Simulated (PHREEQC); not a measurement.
Part of a PHREEQC output (ion-association model, phreeqc.dat) (species under 1e-09 mol/kgw left out):

```
Initial solution 1.

-----------------------------Solution composition------------------------------

	Elements           Molality       Moles

	Cl                1.920e-02   1.920e-02
	Fe(2)             9.600e-03   9.600e-03

----------------------------Description of solution----------------------------

                                       pH  =   5.885      Charge balance
                                       pe  =   4.000
    Specific Conductance (µS/cm,  25°C)  = 2120
                        Density (g/cm³)  =   0.99812
                               Volume (L)  =   1.00311
                        Activity of water  =   1.000
                 Ionic strength (mol/kgw)  =   2.853e-02
                       Mass of water (kg)  =   1.000e+00
                 Total alkalinity (eq/kg)  =   2.108e-15
                       Temperature (°C)  =  25.00
                  Electrical balance (eq)  =   6.979e-14
 Percent error, 100*(Cat-|An|)/(Cat+|An|)  =   0.00
                               Iterations  =   5
                                  Total H  = 1.110124e+02
                                  Total O  = 5.550622e+01

----------------------------Distribution of species----------------------------

                                               Log       Log       Log    mole V
   Species          Molality    Activity  Molality  Activity     Gamma  cm³/mol

   H+              1.487e-06   1.303e-06    -5.828    -5.885    -0.057      0.00
   OH-             9.167e-09   7.764e-09    -8.038    -8.110    -0.072     -3.95
   H2O             5.551e+01   9.995e-01     1.744    -0.000     0.000     18.07
Cl            1.920e-02
   Cl-             1.906e-02   1.618e-02    -1.720    -1.791    -0.071     18.20
   FeCl+           1.367e-04   1.165e-04    -3.864    -3.934    -0.069     (0)
Fe(2)         9.600e-03
   Fe+2            9.462e-03   5.218e-03    -2.024    -2.283    -0.259    -21.76
   FeCl+           1.367e-04   1.165e-04    -3.864    -3.934    -0.069     (0)
   FeOH+           1.478e-06   1.266e-06    -5.830    -5.898    -0.067     (0)

------------------------------Saturation indices-------------------------------

  Phase               SI** log IAP   log K(298 K,   1 atm)

  H2(g)           -19.82    -22.92   -3.10  H2
  H2O(g)           -1.50     -0.00    1.50  H2O
  O2(g)           -43.65    -46.54   -2.89  O2

**For a gas, SI = log10(fugacity). Fugacity = pressure * phi / 1 atm.
  For ideal gases, phi = 1.
```

Question: What share of the Fe does its main species hold, and what mean charge does dissolved Fe carry?

Answer: Fe+2 holds 99 % of the Fe; over all its species the charge per Fe is 1.99.

This is a speciation only: nothing precipitates in the calculation. Species that the database lacks are ignored. Rows of some solids may be left out of the saturation table. The pe isn't typed and stays at its default of 4, so the indices of metals, sulfur and redox gases mean little.
